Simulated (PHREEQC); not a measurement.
Part of a PHREEQC output (ion-association model, wateq4f.dat) (species under 1e-09 mol/kgw left out):

```
Initial solution 1.

-----------------------------Solution composition------------------------------

	Elements           Molality       Moles

	F                 7.270e-03   7.270e-03
	N(-3)             7.000e-05   7.000e-05
	S(6)              9.300e-03   9.300e-03

----------------------------Description of solution----------------------------

                                       pH  =   1.878      Charge balance
                                       pe  =   4.000
                        Activity of water  =   0.999
                 Ionic strength (mol/kgw)  =   2.020e-02
                       Mass of water (kg)  =   1.000e+00
                 Total alkalinity (eq/kg)  =  -2.580e-02
                       Temperature (°C)  =  20.00
                  Electrical balance (eq)  =  -5.862e-13
 Percent error, 100*(Cat-|An|)/(Cat+|An|)  =  -0.00
                               Iterations  =   8
                                  Total H  = 1.110385e+02
                                  Total O  = 5.554342e+01

----------------------------Distribution of species----------------------------

                                               Log       Log       Log    mole V
   Species          Molality    Activity  Molality  Activity     Gamma  cm³/mol

   H+              1.490e-02   1.326e-02    -1.827    -1.878    -0.051      0.00
   H2O             5.551e+01   9.995e-01     1.744    -0.000     0.000     18.05
F             7.270e-03
   HF              6.562e-03   6.593e-03    -2.183    -2.181     0.002     (0)
   F-              4.179e-04   3.625e-04    -3.379    -3.441    -0.062     (0)
   H2F2            1.347e-04   1.354e-04    -3.871    -3.868     0.002     (0)
   HF2-            1.014e-05   8.793e-06    -4.994    -5.056    -0.062     (0)
N(-3)         7.000e-05
   NH4+            6.736e-05   5.868e-05    -4.172    -4.231    -0.060     (0)
   NH4SO4-         2.642e-06   2.310e-06    -5.578    -5.636    -0.058     (0)
S(6)          9.300e-03
   SO4-2           5.238e-03   3.056e-03    -2.281    -2.515    -0.234     (0)
   HSO4-           4.059e-03   3.540e-03    -2.392    -2.451    -0.059     (0)
   NH4SO4-         2.642e-06   2.310e-06    -5.578    -5.636    -0.058     (0)

------------------------------Saturation indices-------------------------------

  Phase               SI** log IAP   log K(293 K,   1 atm)

  H2(g)           -11.76    -14.88   -3.13  H2
  H2O(g)           -1.64     -0.00    1.64  H2O
  NH3(g)          -13.63    -11.75    1.87  NH3
  O2(g)           -61.40    -64.26   -2.85  O2

**For a gas, SI = log10(fugacity). Fugacity = pressure * phi / 1 atm.
  For ideal gases, phi = 1.
```

Problem. What share of the N does its main species hold, and what mean charge does dissolved N carry?

Solution. NH4+ holds 96 % of the N; over all its species the charge per N is 0.92.

This is a speciation only: nothing precipitates in the calculation. Rows of some solids may be left out of the saturation table. The pe isn't typed and stays at its default of 4, so the indices of metals, sulfur and redox gases mean little.
